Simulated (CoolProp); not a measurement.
A single-stage vapour-compression cycle with isopentane: evaporating at 257.15 K (dew point), condensing at 282.15 K (bubble point), superheat 8 K, subcooling 0 K, compressor efficiency 0.65, no pressure losses. Each further row changes one setting.

Computed with CoolProp (reference Helmholtz-energy equation of state, Lemmon 2006). It is a short technical equation, of lower accuracy than the large ones.

```csv
case,cooling COP,pressure ratio,discharge temperature (K),refrigerating effect (kJ/kg),volumetric capacity (kJ/m³)
as stated,…,3.06,300.3,333,181
evaporating temperature 262.15 K,…,2.40,297.8,340,232
condensing temperature 277.15 K,…,…,…,344,187
subcooling 5 K,6.38,3.06,300.3,344,187
superheat 18 K,…,3.06,310.5,348,182
compressor efficiency 0.55,5.22,3.06,306.1,333,181
```

Task: Some entries are withheld; supply them.

Result: 
- as stated, cooling COP: 6.17
- evaporating temperature 262.15 K, cooling COP: 8.01
- condensing temperature 277.15 K, cooling COP: 7.86
- condensing temperature 277.15 K, pressure ratio: 2.49
- condensing temperature 277.15 K, discharge temperature (K): 293.9
- superheat 18 K, cooling COP: 6.22
